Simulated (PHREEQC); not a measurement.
0.016 g of hydrous ferric oxide (600 m²/g; 0.2 weak and 0.005 strong sites per Fe, Dzombak-Morel constants, diffuse double layer) in 1 kg of water with 0.3 mol/kgw of an inert sodium salt and 0.099 mmol/kgw CdCl2 and 0.037 mmol/kgw Ag2SO4, at 25 °C; the pH is set by adding NaOH or the inert anion's acid. O2 is buffered at 0.21 atm. No CO2 enters from the air. Nothing may precipitate in this run.

Base run: PHREEQC, ion-association model, wateq4f.dat. Each further column changes one thing. The table gives Cd sorbed (%).

| pH | base | no electrostatic term (-no_edl) | background salt from 0.3 to 0.03 mol/kgw | oxide from 0.016 to 0.08 g/kgw | 6.3e-06 mol/kgw CuSO4 added |
|---|---|---|---|---|---|
| 4 | 0.0 | 0.0 | 0.0 | 0.0 | 0.0 |
| 5.5 | 0.2 | ___ | 0.2 | 0.9 | 0.1 |
| 6.5 | 0.9 | ___ | 1.0 | 4.7 | 0.4 |
| 8 | 12.3 | 25.0 | 12.3 | 51.1 | 8.9 |
| 9.5 | 20.2 | 34.4 | 18.9 | ___ | 20.1 |
| 10.5 | 19.4 | 31.3 | 18.5 | ___ | 19.4 |
| 12 | 11.4 | ___ | ___ | 55.6 | 11.4 |

### Question
Complete the blanks.

### Answer

- 5.5, no electrostatic term (-no_edl): 0.3
- 6.5, no electrostatic term (-no_edl): 1.4
- 9.5, oxide from 0.016 to 0.08 g/kgw: 87.5
- 10.5, oxide from 0.016 to 0.08 g/kgw: 86.5
- 12, no electrostatic term (-no_edl): 0.8
- 12, background salt from 0.3 to 0.03 mol/kgw: 13.0

In at least one series the solution becomes supersaturated in solids that the run did not let form, among them Cd(OH)2, Cerargyrite, Ag2O. The database's constant for dissolved Cu(OH)2 is higher than later reviews accept.
